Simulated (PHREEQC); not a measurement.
PHREEQC input (ion-association model, wateq4f.dat):

```
SOLUTION_MASTER_SPECIES
  Tma  Tma+  0  Tma  74.145  # tetramethylammonium, taken as a free cation
SOLUTION_SPECIES
  Tma+ = Tma+
    -log_k 0
    -gamma 4.0 0
SOLUTION 1
  temp 25
  units mmol/kgw
  pH 7 charge
  Li 3.7
  Si 0.92
  K 1.84
  Cl 17
  Tma 17
END
```

Output (species under 1e-08 mol/kgw left out):

```
Initial solution 1.

-----------------------------Solution composition------------------------------

	Elements           Molality       Moles

	Cl                1.700e-02   1.700e-02
	K                 1.840e-03   1.840e-03
	Li                3.700e-03   3.700e-03
	Si                9.200e-04   9.200e-04
	Tma               1.700e-02   1.700e-02

----------------------------Description of solution----------------------------

                                       pH  =  11.597      Charge balance
                                       pe  =   4.000
                        Activity of water  =   0.999
                 Ionic strength (mol/kgw)  =   2.258e-02
                       Mass of water (kg)  =   1.000e+00
                 Total alkalinity (eq/kg)  =   5.540e-03
                       Temperature (°C)  =  25.00
                  Electrical balance (eq)  =  -6.632e-13
 Percent error, 100*(Cat-|An|)/(Cat+|An|)  =  -0.00
                               Iterations  =   9
                                  Total H  = 1.110198e+02
                                  Total O  = 5.551449e+01

----------------------------Distribution of species----------------------------

                                               Log       Log       Log    mole V
   Species          Molality    Activity  Molality  Activity     Gamma  cm³/mol

   OH-             4.598e-03   3.955e-03    -2.337    -2.403    -0.065     (0)
   H2O             5.551e+01   9.992e-01     1.744    -0.000     0.000     18.07
Cl            1.700e-02
   Cl-             1.700e-02   1.464e-02    -1.770    -1.835    -0.065     (0)
K             1.840e-03
   K+              1.840e-03   1.584e-03    -2.735    -2.800    -0.065     (0)
Li            3.700e-03
   Li+             3.700e-03   3.229e-03    -2.432    -2.491    -0.059     (0)
Si            9.200e-04
   H3SiO4-         8.718e-04   7.524e-04    -3.060    -3.124    -0.064     (0)
   H2SiO4-2        3.533e-05   2.024e-05    -4.452    -4.694    -0.242     (0)
   H4SiO4          1.284e-05   1.290e-05    -4.892    -4.889     0.002     (0)
Tma           1.700e-02
   Tma+            1.700e-02   1.467e-02    -1.770    -1.834    -0.064     (0)

------------------------------Saturation indices-------------------------------

  Phase               SI** log IAP   log K(298 K,   1 atm)

  Chalcedony       -1.34     -4.89   -3.55  SiO2
  Cristobalite     -1.30     -4.89   -3.59  SiO2
  H2(g)           -31.19    -34.34   -3.15  H2
  H2O(g)           -1.51     -0.00    1.51  H2O
  O2(g)           -20.80    -23.69   -2.89  O2
  Quartz           -0.91     -4.89   -3.98  SiO2
  Silicagel        -1.87     -4.89   -3.02  SiO2
  SiO2(a)          -2.18     -4.89   -2.71  SiO2

**For a gas, SI = log10(fugacity). Fugacity = pressure * phi / 1 atm.
  For ideal gases, phi = 1.
```

No solid was allowed to form. Species that the database lacks are ignored. (CH3)4N+ isn't in the database: it is added as a free cation with an ion size of 4 Å. Rows of some solids may be left out of the saturation table. The pe isn't typed and stays at its default of 4, so the indices of metals, sulfur and redox gases mean little.
